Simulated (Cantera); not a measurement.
## Adiabatic ignition

An adiabatic, constant-volume homogeneous reactor starts with CH4 : C2H6 : C3H8 : O2 : N2 = 1 : 0.13 : 0.055 : 1.24 : 4.67 (molar parts), equivalence ratio 2.2, at 1100 K and 1.38 atm.

Cantera simulation using GRI-Mech 3.0 (53 species, 325 reactions); the numbers are that mechanism's predictions, not measurements.

```
t (s)     T (K)  P (bar)     x CH4  x C2H6   x C3H8    x CH2O     x NO2    x H2O2
--------  -----  -------  --------  ------  -------  --------  --------  --------
9.00e-6    1100     1.40     0.141  0.0183  0.00775  1.06e-10    <1e-12  3.91e-11
2.45e-5    1100     1.40     0.141  0.0183  0.00775  8.00e-10    <1e-12  3.84e-10
6.65e-5    1100     1.40     0.141  0.0183  0.00775   6.10e-9    <1e-12   3.32e-9
0.000181   1100     1.40     0.141  0.0183  0.00775   4.90e-8    <1e-12   2.82e-8
0.000492   1100     1.40     0.141  0.0183  0.00775   4.65e-7    <1e-12   2.42e-7
0.00134    1100     1.40     0.141  0.0183  0.00774   6.45e-6    <1e-12   1.92e-6
0.00364    1101     1.40     0.141  0.0182  0.00768  0.000135    <1e-12   1.14e-5
0.00989    1115     1.42     0.139  0.0169  0.00701   0.00162    <1e-12   5.78e-5
0.0269     2402     3.76  6.70e-10  <1e-12   <1e-12   4.29e-8  2.13e-10   1.23e-9
0.0732     2402     3.76  6.65e-10  <1e-12   <1e-12   4.29e-8  1.61e-10   1.23e-9
0.199      2402     3.76  6.65e-10  <1e-12   <1e-12   4.29e-8  1.61e-10   1.23e-9
0.541      2402     3.76  6.65e-10  <1e-12   <1e-12   4.29e-8  1.61e-10   1.23e-9
1.47       2402     3.76  6.65e-10  <1e-12   <1e-12   4.29e-8  1.61e-10   1.23e-9
4.00       2402     3.76  6.65e-10  <1e-12   <1e-12   4.29e-8  1.61e-10   1.23e-9
```
x: mole fraction; the columns are a selection and need not sum to one.

```
Property                                                              Result
---------------------------------  -----------------------------------------
time of steepest temperature rise                                    13.8 ms
temperature at 4.00 s                                                 2402 K
equilibrium temperature                                               2402 K
x(CH4) at 4.00 s                   6.65e-10 (gas-phase equilibrium 7.51e-10)
x(C2H6) at 4.00 s                      <1e-12 (gas-phase equilibrium <1e-12)
x(C3H8) at 4.00 s                      <1e-12 (gas-phase equilibrium <1e-12)
```
